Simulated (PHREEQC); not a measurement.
Part of a PHREEQC output (ion-association model, phreeqc.dat) (species under 1e-09 mol/kgw left out):

```
Initial solution 1.

-----------------------------Solution composition------------------------------

	Elements           Molality       Moles

	F                 6.840e-02   6.840e-02
	N(-3)             2.600e-02   2.600e-02
	P                 1.700e-04   1.700e-04
	Si                1.500e-03   1.500e-03

----------------------------Description of solution----------------------------

                                       pH  =   2.888      Charge balance
                                       pe  =   4.000
    Specific Conductance (µS/cm,  20°C)  = 2901
                        Density (g/cm³)  =   0.99910
                               Volume (L)  =   1.00276
                        Activity of water  =   0.999
                 Ionic strength (mol/kgw)  =   2.898e-02
                       Mass of water (kg)  =   1.000e+00
                 Total alkalinity (eq/kg)  =  -4.257e-02
                       Temperature (°C)  =  20.00
                  Electrical balance (eq)  =  -2.119e-11
 Percent error, 100*(Cat-|An|)/(Cat+|An|)  =  -0.00
                               Iterations  =  12
                                  Total H  = 1.111533e+02
                                  Total O  = 5.550690e+01

----------------------------Distribution of species----------------------------

                                               Log       Log       Log    mole V
   Species          Molality    Activity  Molality  Activity     Gamma  cm³/mol

   H+              1.477e-03   1.294e-03    -2.831    -2.888    -0.057      0.00
   H2O             5.551e+01   9.985e-01     1.744    -0.001     0.000     18.05
F             6.840e-02
   HF              3.247e-02   3.269e-02    -1.488    -1.486     0.003     12.26
   F-              2.173e-02   1.841e-02    -1.663    -1.735    -0.072     -1.26
   HF2-            2.597e-03   2.215e-03    -2.586    -2.655    -0.069     21.93
   SiF6-2          1.500e-03   8.069e-04    -2.824    -3.093    -0.269     42.73
N(-3)         2.600e-02
   NH4+            2.600e-02   2.185e-02    -1.585    -1.661    -0.076     17.90
   NH3             6.671e-09   6.716e-09    -8.176    -8.173     0.003     24.19
P             1.700e-04
   H2PO4-          1.474e-04   1.266e-04    -3.831    -3.898    -0.066     33.47
   H3PO4           2.255e-05   2.271e-05    -4.647    -4.644     0.003     47.12
   HPO4-2          1.097e-08   5.903e-09    -7.960    -8.229    -0.269      7.35
Si            1.500e-03
   SiF6-2          1.500e-03   8.069e-04    -2.824    -3.093    -0.269     42.73

------------------------------Saturation indices-------------------------------

  Phase               SI** log IAP   log K(293 K,   1 atm)

  Chalcedony       -7.91    -11.52   -3.61  SiO2
  H2(g)           -13.82    -16.90   -3.09  H2
  H2O(g)           -1.63     -0.00    1.63  H2O
  NH3(g)          -10.08     -8.17    1.90  NH3
  O2(g)           -57.36    -60.21   -2.85  O2
  Quartz           -7.46    -11.52   -4.06  SiO2
  SiO2(a)          -8.76    -11.52   -2.75  SiO2

**For a gas, SI = log10(fugacity). Fugacity = pressure * phi / 1 atm.
  For ideal gases, phi = 1.
```

Question: What share of the F does its main species hold, and what mean charge does dissolved F carry?

Answer: HF holds 47 % of the F; over all its species the charge per F is -0.40.

Precipitation was switched off in this run. SiF6-2 is the database's only silicon fluoride. Rows of some solids may be left out of the saturation table. The pe isn't typed and stays at its default of 4, so the indices of metals, sulfur and redox gases mean little. The printed conductance leaves out ions that have no diffusion coefficient in the database.
